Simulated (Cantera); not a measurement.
Input (Python, Cantera):

```python
import numpy as np
import cantera as ct

gas = ct.Solution("gri30.yaml")
gas.TPX = 1175, 190000, {'CH4': 0.0087, 'O2': 0.0042, 'N2': 1}
reactor = ct.IdealGasConstPressureReactor(gas, energy="off", clone=False)
net = ct.ReactorNet([reactor])
net.rtol, net.atol = 1e-08, 1e-18
show = ['CH4', 'O2', 'H2O2', 'NO2', 'CH2', 'CH2O']
times = np.geomspace(0.0004, 20, 9)

steps = ct.SolutionArray(gas, extra=["t"])
rows = []
print(f"{'t/s':>10s}{'T/K':>9s}{'P/Pa':>11s}" + "".join(f"{s:>11s}" for s in show))
for t in times:
    while net.time < t:
        t_next = net.step()
        steps.append(gas.state, t=t_next)
    rows.append([np.interp(t, steps.t, y) for y in (steps.T, steps.P, *steps(*show).X.T)])
    print(f"{t:10.3e}{rows[-1][0]:9.1f}{rows[-1][1]:11.4g}" + "".join(f"{x:11.3e}" for x in rows[-1][2:]))
rate = np.gradient(steps.T, steps.t)
print("integrator steps:", len(steps.t))
if steps.T.max() > steps.T[0] + 200:
    print(f"time of steepest temperature rise: {steps.t[rate.argmax()]:.4e} s")
gas.TPX = 1175, 190000, {'CH4': 0.0087, 'O2': 0.0042, 'N2': 1}
gas.equilibrate("TP")
print(f"equilibrium (TP): T = {gas.T:.1f} K  " + "  ".join(f"{s} {gas[s].X[0]:.3e}" for s in show))
```

Result:

```
       t/s      T/K       P/Pa        CH4         O2       H2O2        NO2        CH2       CH2O
 4.000e-04   1175.0    1.9e+05  8.589e-03  4.147e-03  7.071e-12  3.015e-26  1.349e-18  1.002e-11
 1.547e-03   1175.0    1.9e+05  8.589e-03  4.147e-03  3.742e-11  2.165e-24  1.912e-17  1.661e-10
 5.981e-03   1175.0    1.9e+05  8.589e-03  4.146e-03  1.119e-10  1.800e-22  3.899e-16  3.281e-09
 2.313e-02   1175.0    1.9e+05  8.589e-03  4.146e-03  1.311e-10  1.193e-20  6.348e-15  6.561e-08
 8.944e-02   1175.0    1.9e+05  8.588e-03  4.146e-03  1.227e-10  3.908e-19  1.372e-14  5.657e-07
 3.459e-01   1175.0    1.9e+05  8.582e-03  4.143e-03  1.770e-10  1.148e-17  2.064e-14  2.673e-06
 1.337e+00   1175.0    1.9e+05  8.548e-03  4.125e-03  3.978e-10  7.449e-16  6.193e-14  1.057e-05
 5.172e+00   1175.0    1.9e+05  8.218e-03  3.930e-03  8.977e-10  1.064e-13  1.228e-12  2.131e-05
 2.000e+01   1175.0    1.9e+05  4.157e-03  1.816e-04  1.204e-10  5.743e-13  3.243e-11  1.504e-06
integrator steps: 1068
equilibrium (TP): T = 1175.0 K  CH4 1.385e-04  O2 4.316e-26  H2O2 3.451e-27  NO2 9.709e-31  CH2 6.003e-16  CH2O 1.279e-10
```

Detailed kinetics in Cantera: GRI-Mech 3.0 (53 species, 325 reactions).
